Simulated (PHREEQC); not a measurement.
# Acid mine or pickling water: an equilibrium model

A made-up water analysis in mg/kgw, 80 °C, pH 3.99, pe 8.2:

| constituent | mg/kgw |
|---|---|
| Na | 48.1 |
| K | 24.2 |
| Ca | 11.2 |
| Mg | 30.2 |
| Cl | 53.8 |
| S(6) as SO4 | 210 |
| Pb | 22.5 |
| Ba | 0.142 |

Cl is adjusted to close the charge balance.
Valence states are taken as typed.

The numbers come from PHREEQC with the ion-association model, phreeqc.dat.

| Item | Value |
|---|---|
| ionic strength | 0.00772 mol/kgw |
| specific conductance | 1590 µS/cm |
| total alkalinity | -0.160 meq/kg |

| species | molality | activity | log γ |
|---|---|---|---|
| Na+ | 0.00208 | 0.00188 | -0.044 |
| Cl- | 0.00175 | 0.00158 | -0.045 |
| SO4-2 | 0.00160 | 0.00107 | -0.175 |
| Mg+2 | 0.000798 | 0.000538 | -0.171 |
| K+ | 0.000609 | 0.000548 | -0.045 |
| MgSO4 | 0.000444 | 0.000445 | 0.001 |
| Ca+2 | 0.000237 | 0.000159 | -0.174 |
| H+ | 0.000112 | 0.000102 | -0.040 |
| Pb+2 | 7.02e-5 | 4.65e-5 | -0.179 |
| HSO4- | 4.82e-5 | 4.35e-5 | -0.045 |
| CaSO4 | 4.26e-5 | 4.27e-5 | 0.001 |
| PbSO4 | 2.78e-5 | 2.79e-5 | 0.001 |
| NaSO4- | 1.49e-5 | 1.35e-5 | -0.043 |

No solid was allowed to form. The solution is supersaturated, for example in Anglesite, Barite, so a real one may precipitate; this is no full list. Constants without temperature data keep their 25 °C values here.
